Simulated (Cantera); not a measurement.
Predominance diagram of Ti at 875 K against the partial pressures of O2 and N2 (log10, bar). Source: NASA polynomial tables (part measured, part estimated), evaluated in Cantera. Candidates: Ti(α), TiN(s), TiO(s), TiO2(rutile), Ti2O3(s), Ti3O5(s), Ti4O7(s). Only these pure phases compete in this equilibrium. TiN, TiO: taken at fixed stoichiometry. Not in the tables: Magnéli phases beyond Ti4O7, Ti2N.

```
log p(N2) \ log p(O2)
        columns: -50, -46.2, -42.3, -38.5, -34.6, -30.8, -26.9, -23.1, -19.2, -15.4, -11.5, -7.7, -3.8, 0
      0  A A A A A B B B B B B B B B
   -2.6  A A A A A B B B B B B B B B
   -5.1  A A A A A B B B B B B B B B
   -7.7  A A A A C B B B B B B B B B
  -10.2  A A A A C B B B B B B B B B
  -12.8  A A A D C B B B B B B B B B
  -15.3  A A A D C B B B B B B B B B
  -17.9  A A D D C B B B B B B B B B
  -20.4  A A D D C B B B B B B B B B
    -23  A E D D C B B B B B B B B B
```

A: TiN(s); B: TiO2(rutile); C: Ti4O7(s); D: Ti2O3(s); E: TiO(s).
